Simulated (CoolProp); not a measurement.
The fluid at 283 K and 3.05 MPa (liquid) is heated at constant pressure to 317.2 K. The same conditions are run with several fluids, on thermodynamics alone (safety and materials aside).

Computed with CoolProp (reference Helmholtz-energy equation of state of each fluid (cyclopropane: Polt 1992; cyclopentane: Gedanitz 2015; ethanol: Schroeder 2014; R11: Jacobsen 1992; isopentane: Lemmon 2006)). The equations of Platzer and Polt are older, rougher fits.

### Question
Rank cyclopropane, cyclopentane, ethanol, R11, isopentane by heat (kJ/kg), highest first.

### Answer
ethanol (83.7), cyclopropane (78.8), isopentane (77.7), cyclopentane (62.0), R11 (30.0)

```
fluid         final density (kg/m³)
------------  ---------------------
cyclopropane                    593
cyclopentane                    725
ethanol                         771
R11                            1440
isopentane                      600
```
